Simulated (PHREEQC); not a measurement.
PHREEQC input (ion-association model, wateq4f.dat):

```
SOLUTION 1
  temp 20
  units mol/kgw
  pH 7 charge
  F 0.29
  Si 0.02
END
```

Output:

```
Initial solution 1.

-----------------------------Solution composition------------------------------

	Elements           Molality       Moles

	F                 2.900e-01   2.900e-01
	Si                2.000e-02   2.000e-02

----------------------------Description of solution----------------------------

                                       pH  =   1.434      Charge balance
                                       pe  =   4.000
                        Activity of water  =   0.997
                 Ionic strength (mol/kgw)  =   6.351e-02
                       Mass of water (kg)  =   1.000e+00
                 Total alkalinity (eq/kg)  =  -2.900e-01
                       Temperature (°C)  =  20.00
                  Electrical balance (eq)  =  -2.609e-15
 Percent error, 100*(Cat-|An|)/(Cat+|An|)  =  -0.00
                               Iterations  =  15
                                  Total H  = 1.112224e+02
                                  Total O  = 5.550622e+01

----------------------------Distribution of species----------------------------

                                               Log       Log       Log    mole V
   Species          Molality    Activity  Molality  Activity     Gamma  cm³/mol

   H+              4.351e-02   3.677e-02    -1.361    -1.434    -0.073      0.00
   OH-             2.310e-13   1.840e-13   -12.636   -12.735    -0.099     (0)
   H2O             5.551e+01   9.966e-01     1.744    -0.001     0.000     18.05
F             2.900e-01
   HF              1.010e-01   1.025e-01    -0.996    -0.989     0.006     (0)
   H2F2            3.225e-02   3.273e-02    -1.491    -1.485     0.006     (0)
   SiF6-2          2.000e-02   8.713e-03    -1.699    -2.060    -0.361     (0)
   F-              2.552e-03   2.032e-03    -2.593    -2.692    -0.099     (0)
   HF2-            9.624e-04   7.665e-04    -3.017    -3.116    -0.099     (0)
H(0)          1.985e-14
   H2              9.924e-15   1.007e-14   -14.003   -13.997     0.006     (0)
O(0)          0.000e+00
   O2              0.000e+00   0.000e+00   -66.036   -66.030     0.006     (0)
Si            2.000e-02
   SiF6-2          2.000e-02   8.713e-03    -1.699    -2.060    -0.361     (0)
   H4SiO4          2.723e-11   2.763e-11   -10.565   -10.559     0.006     (0)
   H3SiO4-         1.154e-19   9.257e-20   -18.938   -19.034    -0.096     (0)
   H2SiO4-2        2.757e-31   1.224e-31   -30.559   -30.912    -0.353     (0)

------------------------------Saturation indices-------------------------------

  Phase               SI** log IAP   log K(293 K,   1 atm)

  Chalcedony       -6.95    -10.56   -3.61  SiO2
  Cristobalite     -6.90    -10.56   -3.66  SiO2
  H2(g)           -10.87    -14.00   -3.13  H2
  H2O(g)           -1.64     -0.00    1.64  H2O
  O2(g)           -63.18    -66.03   -2.85  O2
  Quartz           -6.50    -10.56   -4.06  SiO2
  Silicagel        -7.48    -10.56   -3.07  SiO2
  SiO2(a)          -7.80    -10.56   -2.75  SiO2

**For a gas, SI = log10(fugacity). Fugacity = pressure * phi / 1 atm.
  For ideal gases, phi = 1.
```

This is a speciation only: nothing precipitates in the calculation. wateq4f.dat counts part of the HF as a dimer, H2F2, which phreeqc.dat doesn't know; its constant is uncertain. SiF6-2 is the database's only silicon fluoride. Rows of some solids may be left out of the saturation table. The pe isn't typed and stays at its default of 4, so the indices of metals, sulfur and redox gases mean little.
